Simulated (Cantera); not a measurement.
Predominance diagram of V at 1775 K against the partial pressures of O₂ and N₂ (log10, bar). Standard-state values (1 bar) from the NASA 1993 polynomials, evaluated with Cantera. Candidates: V(s), VN(s), VO(s), V₂O₃(s), V₂O₄(s), V₂O₅(l). Only these pure phases compete in this equilibrium. VN, VO: taken at fixed stoichiometry. Not in the tables: V₃O₅ to V₆O₁₃, V₂N.

```
log p(N₂) \ log p(O₂)
        columns: -24, -22.7, -21.5, -20.2, -18.9, -17.7, -16.4, -15.2, -13.9, -12.6, -11.4, -10.1, -8.8, -7.6, -6.3, -5.1, -3.8, -2.5, -1.3, 0
      1  A A A A A A A A A A B B B B B B C C C D
   -0.2  A A A A A A A A A E B B B B B B C C C D
   -1.4  A A A A A A A A E E B B B B B B C C C D
   -2.7  A A A A A A A E E E B B B B B B C C C D
   -3.9  A A A A A A E E E E B B B B B B C C C D
   -5.1  F F F F F F E E E E B B B B B B C C C D
   -6.3  F F F F F F E E E E B B B B B B C C C D
   -7.6  F F F F F F E E E E B B B B B B C C C D
   -8.8  F F F F F F E E E E B B B B B B C C C D
    -10  F F F F F F E E E E B B B B B B C C C D
```

A: VN(s); B: V₂O₃(s); C: V₂O₄(s); D: V₂O₅(l); E: VO(s); F: V(s).
